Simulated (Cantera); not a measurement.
A closed system holds: 1 mol Si, 11 mol NH3, 64 mol CO, at 383 Torr.

Method: chemical equilibrium by Gibbs-energy minimisation in Cantera with the NASA 1993 tables (ideal gas, pure condensed phases). Candidate condensed phases: C, C6H6, C7H8, C8H18, H2O, Si, SiC, SiO2, Si2N2O, Si3N4; 151 gas species. The tables hold silica as quartz up to 1696 K and as liquid above; real silica turns to tridymite and cristobalite and melts near 1996 K. The numbers say what is thermodynamically allowed, not how fast it happens. All values below are at 1175 K.

Base state: CO 0.728, H2 0.195, N2 0.0661, CO2 0.00733, H2O 0.00251, CH4 0.000372 (mole fractions); condensed: C(graphite) + SiO2(β-quartz).

Task: What changes in the equilibrium state with this change: Si replaced by Al?

Result: 
| species | before | after |
|---|---|---|
| CO | 0.728 | 0.730 |
| H2 | 0.195 | 0.194 |
| N2 | 0.0661 | 0.0658 |
| CH4 | 0.000372 | 0.000368 |
| CO2 | 0.00733 | 0.00736 |
| C(graphite), mol | 2.79 | 2.29 |
| SiO2(β-quartz), mol | 1.00 | 0 |
| Al2O3(s), mol | 0 | 0.500 |
Further candidate phases: Al, AlN, Al2O3.
